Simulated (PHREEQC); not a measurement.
Part of a PHREEQC output (ion-association model, wateq4f.dat) (species under 1e-09 mol/kgw left out):

```
Initial solution 1.

-----------------------------Solution composition------------------------------

	Elements           Molality       Moles

	As(3)             7.500e-03   7.500e-03
	Na                4.310e-02   4.310e-02
	S(-2)             9.300e-03   9.300e-03

----------------------------Description of solution----------------------------

                                       pH  =  12.289      Charge balance
                                       pe  =   4.000
                        Activity of water  =   0.999
                 Ionic strength (mol/kgw)  =   4.578e-02
                       Mass of water (kg)  =   1.000e+00
                 Total alkalinity (eq/kg)  =   4.310e-02
                       Temperature (°C)  =  25.00
                  Electrical balance (eq)  =  -9.151e-16
 Percent error, 100*(Cat-|An|)/(Cat+|An|)  =  -0.00
                               Iterations  =  21
                                  Total H  = 1.110577e+02
                                  Total O  = 5.555234e+01

----------------------------Distribution of species----------------------------

                                               Log       Log       Log    mole V
   Species          Molality    Activity  Molality  Activity     Gamma  cm³/mol

   OH-             2.379e-02   1.945e-02    -1.624    -1.711    -0.088     (0)
   H2O             5.551e+01   9.986e-01     1.744    -0.001     0.000     18.07
As(3)         7.500e-03
   H2AsO3-         7.360e-03   6.082e-03    -2.133    -2.216    -0.083     (0)
   AsS(OH)(HS)-    8.452e-05   7.018e-05    -4.073    -4.154    -0.081     (0)
   HAsO3-2         5.065e-05   2.361e-05    -4.295    -4.627    -0.332     (0)
   H3AsO3          4.369e-06   4.415e-06    -5.360    -5.355     0.005     (0)
   AsO3-3          5.106e-08   9.165e-09    -7.292    -8.038    -0.746     (0)
Na            4.310e-02
   Na+             4.310e-02   3.571e-02    -1.366    -1.447    -0.082     (0)
S(-2)         9.300e-03
   HS-             6.503e-03   5.315e-03    -2.187    -2.274    -0.088     (0)
   S-2             2.628e-03   1.249e-03    -2.580    -2.903    -0.323     (0)
   AsS(OH)(HS)-    8.452e-05   7.018e-05    -4.073    -4.154    -0.081     (0)
   H2S             2.364e-08   2.389e-08    -7.626    -7.622     0.005     (0)

------------------------------Saturation indices-------------------------------

  Phase               SI** log IAP   log K(298 K,   1 atm)

  Arsenolite       -9.33    -10.71   -1.38  As2O3
  As2S3(am)        -9.50    -54.40  -44.90  As2S3
  As_native       -41.69    -54.22  -12.53  As
  Claudetite       -9.37    -10.71   -1.34  As2O3
  H2(g)           -32.58    -35.73   -3.15  H2
  H2O(g)           -1.51     -0.00    1.51  H2O
  H2S(g)           -6.62     -7.62   -1.00  H2S
  O2(g)           -18.03    -20.93   -2.89  O2
  Orpiment         -8.10    -54.40  -46.30  As2S3
  Realgar         -16.26    -36.21  -19.94  AsS
  Sulfur           20.12      5.10  -15.03  S

**For a gas, SI = log10(fugacity). Fugacity = pressure * phi / 1 atm.
  For ideal gases, phi = 1.
```

Question: What share of the As does its main species hold, and what mean charge does dissolved As carry?

Answer: H2AsO3- holds 98 % of the As; over all its species the charge per As is -1.01.

Precipitation was switched off in this run. Complexes and solids missing from the database can't appear. With this much S-2 the pH rests on the database's HS-/S-2 constant; if that pK is higher, the solution is more alkaline. The database's pK near 12.9 for HS-/S-2 is now thought far too low, so its S-2 is overstated. The polysulfide entries of wateq4f.dat were taken out for this run. Rows of some solids may be left out of the saturation table. The pe isn't typed and stays at its default of 4, so the indices of metals, sulfur and redox gases mean little.
